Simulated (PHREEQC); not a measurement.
Part of a PHREEQC output (ion-association model, wateq4f.dat) (species under 1e-09 mol/kgw left out):

```
Initial solution 1.

-----------------------------Solution composition------------------------------

	Elements           Molality       Moles

	B                 7.400e-04   7.400e-04
	F                 2.036e-02   2.036e-02
	S(6)              4.300e-01   4.300e-01
	Si                5.600e-04   5.600e-04

----------------------------Description of solution----------------------------

                                       pH  =   0.446      Charge balance
                                       pe  =   4.000
                        Activity of water  =   0.984
                 Ionic strength (mol/kgw)  =   5.059e-01
                       Mass of water (kg)  =   1.000e+00
                 Total alkalinity (eq/kg)  =  -8.804e-01
                       Temperature (°C)  =  25.00
                  Electrical balance (eq)  =  -9.548e-14
 Percent error, 100*(Cat-|An|)/(Cat+|An|)  =  -0.00
                               Iterations  =  19
                                  Total H  = 1.118888e+02
                                  Total O  = 5.722646e+01

----------------------------Distribution of species----------------------------

                                               Log       Log       Log    mole V
   Species          Molality    Activity  Molality  Activity     Gamma  cm³/mol

   H+              4.686e-01   3.580e-01    -0.329    -0.446    -0.117      0.00
   H2O             5.551e+01   9.845e-01     1.744    -0.007     0.000     18.07
B             7.400e-04
   BF4-            6.592e-04   3.891e-04    -3.181    -3.410    -0.229     (0)
   H3BO3           6.332e-05   7.115e-05    -4.198    -4.148     0.051     (0)
   BF3OH-          1.601e-05   9.449e-06    -4.796    -5.025    -0.229     (0)
   BF2(OH)2-       1.445e-06   8.526e-07    -5.840    -6.069    -0.229     (0)
   BF(OH)3-        1.334e-09   7.872e-10    -8.875    -9.104    -0.229     (0)
F             2.036e-02
   HF              1.328e-02   1.492e-02    -1.877    -1.826     0.051     (0)
   BF4-            6.592e-04   3.891e-04    -3.181    -3.410    -0.229     (0)
   SiF6-2          5.514e-04   1.181e-04    -3.259    -3.928    -0.669     (0)
   H2F2            5.165e-04   5.803e-04    -3.287    -3.236     0.051     (0)
   F-              4.401e-05   2.779e-05    -4.356    -4.556    -0.200     (0)
   BF3OH-          1.601e-05   9.449e-06    -4.796    -5.025    -0.229     (0)
   HF2-            2.520e-06   1.591e-06    -5.599    -5.798    -0.200     (0)
   BF2(OH)2-       1.445e-06   8.526e-07    -5.840    -6.069    -0.229     (0)
   BF(OH)3-        1.334e-09   7.872e-10    -8.875    -9.104    -0.229     (0)
S(6)          4.300e-01
   HSO4-           3.932e-01   2.617e-01    -0.405    -0.582    -0.177     (0)
   SO4-2           3.678e-02   7.518e-03    -1.434    -2.124    -0.689     (0)
Si            5.600e-04
   SiF6-2          5.514e-04   1.181e-04    -3.259    -3.928    -0.669     (0)
   H4SiO4          8.613e-06   9.678e-06    -5.065    -5.014     0.051     (0)

------------------------------Saturation indices-------------------------------

  Phase               SI** log IAP   log K(298 K,   1 atm)

  Chalcedony       -1.45     -5.00   -3.55  SiO2
  Cristobalite     -1.41     -5.00   -3.59  SiO2
  H2(g)            -8.89    -12.04   -3.15  H2
  H2O(g)           -1.52     -0.01    1.51  H2O
  O2(g)           -65.42    -68.31   -2.89  O2
  Quartz           -1.02     -5.00   -3.98  SiO2
  Silicagel        -1.98     -5.00   -3.02  SiO2
  SiO2(a)          -2.29     -5.00   -2.71  SiO2

**For a gas, SI = log10(fugacity). Fugacity = pressure * phi / 1 atm.
  For ideal gases, phi = 1.
```

### Question
What share of the Si does its main species hold, and what mean charge does dissolved Si carry?

### Answer
SiF6-2 holds 98 % of the Si; over all its species the charge per Si is -1.97.

No solid was allowed to form. wateq4f.dat counts part of the HF as a dimer, H2F2, which phreeqc.dat doesn't know; its constant is uncertain. SiF6-2 is the database's only silicon fluoride. Real BF4- forms and hydrolyses slowly; the run takes it at equilibrium. Rows of some solids may be left out of the saturation table. The pe isn't typed and stays at its default of 4, so the indices of metals, sulfur and redox gases mean little.
